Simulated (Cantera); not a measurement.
Reactions in the system N-O-Ti

Cantera with NASA thermochemical tables; ideal gases at 1 bar, condensed phases pure. Values are per mole of reaction as written; species without (g) are pure solids or liquids, kept so even where they would boil at 1 bar.

3 N2(g) + 4 Ti2O3 → 6 NO2(g) + 8 Ti

| T (K) | ΔH° (kJ) | ΔS° (J/K) | ΔG° (kJ) | log10 K | condensed phases |
|---|---|---|---|---|---|
| 1025 | 6199.6 | 653.7 | 5529.6 | -281.79 | Ti2O3(s), Ti(α) |
| 1175 | 6219.9 | 670.7 | 5431.8 | -241.46 | Ti2O3(s), Ti(β) |
| 1325 | 6199.7 | 654.5 | 5332.4 | -210.21 | Ti2O3(s), Ti(β) |
| 1475 | 6181.9 | 641.8 | 5235.2 | -185.39 | Ti2O3(s), Ti(β) |
| 1625 | 6166.8 | 632.0 | 5139.7 | -165.21 | Ti2O3(s), Ti(β) |
| 1775 | 6154.5 | 624.8 | 5045.5 | -148.48 | Ti2O3(s), Ti(β) |
| 1925 | 6145.3 | 619.8 | 4952.2 | -134.37 | Ti2O3(s), Ti(β) |
| 2075 | 6261.4 | 679.5 | 4851.4 | -122.12 | Ti2O3(s), Ti(l) |
| 2225 | 5842.1 | 481.3 | 4771.2 | -112.01 | Ti2O3(l), Ti(l) |
| 2375 | 5841.0 | 480.8 | 4699.1 | -103.35 | Ti2O3(l), Ti(l) |
| 2525 | 5840.2 | 480.5 | 4627.0 | -95.72 | Ti2O3(l), Ti(l) |
